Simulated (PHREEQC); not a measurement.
0.31 g of hydrous ferric oxide (600 m²/g; 0.2 weak and 0.005 strong sites per Fe, Dzombak-Morel constants, diffuse double layer) in 1 kg of water with 0.05 mol/kgw of an inert sodium salt and 0.0017 mol/kgw CdCl2 and 0.00011 mol/kgw NiCl2, at 25 °C; the pH is set by adding NaOH or the inert anion's acid. O2 is buffered at 0.21 atm. CO2 from the air is kept out. Precipitation was switched off in this run.

All values are PHREEQC results (ion-association model, wateq4f.dat), not measurements.

```tsv
pH	Cd sorbed (%)	Ni sorbed (%)	surface charge σ (C/m²)	surface potential ψ (mV)
3	0.0	0.0	0.358	167
3.67	0.0	0.0	0.326	163
4.33	0.0	0.0	0.263	…
5	0.3	0.3	0.186	134
5.67	1.0	1.1	…	…
6.33	2.5	5.1	0.076	89
7	…	21.4	0.060	78
7.67	16.6	…	0.060	79
8.33	20.2	…	0.060	79
9	21.3	42.6	0.059	78
9.67	21.9	32.3	0.055	74
10.33	22.7	9.5	0.042	63
11	22.1	2.1	0.022	38
```

### Question
What belongs in the gaps?

### Answer

- 4.33, surface potential ψ (mV): 152
- 5.67, surface charge σ (C/m²): 0.121
- 5.67, surface potential ψ (mV): 112
- 7, Cd sorbed (%): 9.1
- 7.67, Ni sorbed (%): 35.9
- 8.33, Ni sorbed (%): 41.8

Along this series the solution becomes supersaturated in solids that the run did not let form, among them Cd(OH)2, CdOHCl, Ni(OH)2. The oxide is taken as insoluble; below pH 4 it would dissolve.
